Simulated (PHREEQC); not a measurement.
# Acid mine or pickling water: an equilibrium model

Synthetic water in mg/kgw, 17 °C, pH 1.98:

| constituent | mg/kgw |
|---|---|
| Na | 2450 |
| K | 228 |
| Ca | 82.2 |
| Mg | 189 |
| Cl | 1460 |
| S(6) as SO4 | 5460 |
| Sr | 14.4 |
| B | 13.3 |

Valence states are taken as typed.

The numbers come from PHREEQC with the Pitzer model, pitzer.dat.

This is a speciation only: nothing precipitates in the calculation.

### Question
Predict the ionic strength.

### Answer
ionic strength 0.201 mol/kgw.

### Question
In which forms is S present?

### Answer
SO4-2 80 %, HSO4- 20 % of the S.

Saturation is exceeded, for instance for Celestite; the values hold only as long as no solid forms.
